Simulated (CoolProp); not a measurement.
A single-stage vapour-compression cycle with R1234yf: evaporating at 291.15 K (dew point), condensing at 311.15 K (bubble point), superheat 5 K, subcooling 5 K, compressor efficiency 0.8, no pressure losses. Each further row changes one setting.

Computed with CoolProp (reference Helmholtz-energy equation of state, Lemmon 2022).

```
case                              cooling COP  pressure ratio  discharge temperature (K)  refrigerating effect (kJ/kg)  volumetric capacity (kJ/m³)
--------------------------------  -----------  --------------  -------------------------  ----------------------------  ---------------------------
as stated                                 ___            1.73                      316.6                           135                         4050
evaporating temperature 296.15 K         14.8            1.50                      316.5                           138                         4800
condensing temperature 306.15 K          14.6            1.52                        ___                           142                         4270
subcooling 10 K                          11.2            1.73                      316.6                           142                         4270
superheat 15 K                            ___            1.73                      326.4                           145                         4130
compressor efficiency 0.7                9.32            1.73                      318.3                           135                         4050
```

Question: What belongs in the gaps?

Answer: 
- as stated, cooling COP: 10.7
- condensing temperature 306.15 K, discharge temperature (K): 311.6
- superheat 15 K, cooling COP: 10.8
